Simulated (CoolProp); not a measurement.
The fluid at 298.15 K and 0.0904 MPa expands adiabatically to 0.0342 MPa with isentropic efficiency 1. The same conditions are run with several fluids, on thermodynamics alone (safety and materials aside).

Values from CoolProp's reference Helmholtz-energy equation of state of each fluid (CF3OCH3 (HFE-143m): Akasaka 2012; ethylene: Smukala 2000; trans-2-butene: Lemmon 2005; fluorine: de Reuck 1990).

```csv
fluid,work (kJ/kg),final temperature (K),final density (kg/m³)
CF3OCH3 (HFE-143m),22.6,271.5,___
ethylene,77.6,243.8,0.475
trans-2-butene,___,___,___
fluorine,55.8,___,___
```

Fill in the missing entries.


- CF3OCH3 (HFE-143m), final density (kg/m³): 1.53
- trans-2-butene, work (kJ/kg): 40.1
- trans-2-butene, final temperature (K): 270.2
- trans-2-butene, final density (kg/m³): 0.867
- fluorine, final temperature (K): 229.0
- fluorine, final density (kg/m³): 0.683
